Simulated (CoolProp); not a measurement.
The fluid at 462.68 K and 6.2 MPa (stagnation) flows isentropically through a choked orifice. The same conditions are run with several fluids, on thermodynamics alone (safety and materials aside).

Model: reference Helmholtz-energy equation of state of each fluid (sulfur hexafluoride: Guder 2009; CHF3 (R23): Penoncello 2003; R114: Platzer 1990; isobutane: Bücker 2006; R125: Lemmon 2005), in CoolProp. The equations of Platzer and Polt are older, rougher fits.

### Question
Rank sulfur hexafluoride, CHF3 (R23), R114, isobutane, R125 by throat to inlet pressure ratio, highest first.

### Answer
R114 (0.679), isobutane (0.664), R125 (0.605), sulfur hexafluoride (0.601), CHF3 (R23) (0.576)

```json
[
 {"fluid": "sulfur hexafluoride", "mass flux (kg/(m² s))": "25100", "throat temperature (K)": "442.3"},
 {"fluid": "CHF3 (R23)", "mass flux (kg/(m² s))": "17600", "throat temperature (K)": "426.3"},
 {"fluid": "R114", "mass flux (kg/(m² s))": "37200", "throat temperature (K)": "442.6"},
 {"fluid": "isobutane", "mass flux (kg/(m² s))": "18500", "throat temperature (K)": "439.8"},
 {"fluid": "R125", "mass flux (kg/(m² s))": "23200", "throat temperature (K)": "440.8"}
]
```
